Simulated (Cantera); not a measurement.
Feed: 1 mol S, 0.59 mol O2, at 1523.15 K and 0.100 bar.

Method: chemical equilibrium by Gibbs-energy minimisation in Cantera with the NASA 1993 tables (ideal gas, pure condensed phases). Candidate condensed phases: S; 10 gas species. Equilibrium is a limit: real reactors are often held back by kinetics, nucleation or transport.

Base state: SO2 0.732, S2 0.249, SO 0.0107, S2O 0.00843, S 8.36e-5 (mole fractions); condensed: gas only.

What changes in the equilibrium state with this change: O2 from 0.59 to 0.021 mol?


| species | before | after |
|---|---|---|
| S2 | 0.249 | 0.954 |
| SO2 | 0.732 | 0.0369 |
| S2O | 0.00843 | 0.00519 |
| SO | 0.0107 | 0.00336 |
| S | 8.36e-5 | 0.000164 |

What changes in the equilibrium state with this change: S replaced by SF6?


```csv
species,before,after
F,0,0.434
SF6,0,0.289
O2,1.20e-8,0.151
SO2,0.732,2.62e-5
S2,0.249,<1e-9
SO2F2,0,0.0904
SF4,0,0.0288
SO,0.0107,<1e-9
S2O,0.00843,<1e-9
SOF2,0,0.00442
```
The tables' values for SOF2, SF5, SF3 are old estimates; treat these amounts as uncertain.
